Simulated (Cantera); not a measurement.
A freely propagating, adiabatic, planar premixed flame of CH4 : C2H6 : C3H8 : O2 : N2 = 1 : 0.17 : 0.087 : 3.74 : 14.1 (molar parts), equivalence ratio 0.81, unburnt at 475 K and 0.710 bar; mixture-averaged transport, grid criteria slope 0.08 and curve 0.16, no radiation.

Computed with Cantera and GRI-Mech 3.0 (53 species, 325 reactions). Burning velocities carry a grid error of a few per cent, more on coarse grids.

Predict: laminar burning velocity; thermal thickness; peak x(CH2CO); peak x(H2O2); peak x(C2H4).


| Quantity | Value |
|---|---|
| laminar burning velocity | 78.2 cm/s |
| thermal thickness | 0.515 mm |
| peak x(CH2CO) | 0.000325 |
| peak x(H2O2) | 2.31e-5 |
| peak x(C2H4) | 0.00204 |
